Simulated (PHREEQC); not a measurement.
Brine: speciation

Consider water at 25 °C with 2.3 mol Na2CO3, 0.55 mol H3BO3 and 0.00026 mol H4SiO4 per kg of water. Closed to the air; pH follows from the charge balance.

Equilibrium calculation in PHREEQC: Pitzer model, pitzer.dat.

Each row changes one thing in this solution. This is a speciation only: nothing precipitates in the calculation.

| case | pH | ionic strength (mol/kgw) | B(OH)4- (mol/kgw) | B4O5(OH)4-2 (mol/kgw) | B(OH)3 (mol/kgw) | B3O3(OH)4- (mol/kgw) | SI of SiO2(a) (SiO2) | SI of Boric_acid,s (B(OH)3) |
|---|---|---|---|---|---|---|---|---|
| as made | 10.11 | 6.56 | 0.272 | 0.0606 | 0.0222 | 0.00463 | -1.77 | -2.01 |
| H3BO3 from 0.55 to 0.495 mol/kgw | 10.15 | 6.58 | (withheld) | 0.0486 | 0.0202 | 0.00375 | -1.81 | -2.05 |
| Na2CO3 from 2.3 to 1.15 mol/kgw | (withheld) | 3.15 | 0.221 | 0.0664 | 0.0300 | 0.0111 | (withheld) | -1.69 |
| Na2CO3 left out | 4.05 | 8.19e-5 | 3.91e-6 | (withheld) | 0.550 | 7.80e-5 | -0.91 | -0.23 |
| 0.87 mol/kgw KOH added | 13.69 | 7.77 | 0.550 | 1.85e-7 | 1.96e-5 | 5.92e-9 | -7.30 | -5.17 |

What belongs in the gaps?


- H3BO3 from 0.55 to 0.495 mol/kgw, B(OH)4- (mol/kgw): 0.269
- Na2CO3 from 2.3 to 1.15 mol/kgw, pH: 9.81
- Na2CO3 from 2.3 to 1.15 mol/kgw, SI of SiO2(a) (SiO2): -1.45
- Na2CO3 left out, B4O5(OH)4-2 (mol/kgw): 1.10e-9

Some of these states are supersaturated (in Borax, for instance). In brines, pH and single-ion activities rest on the MacInnes convention.
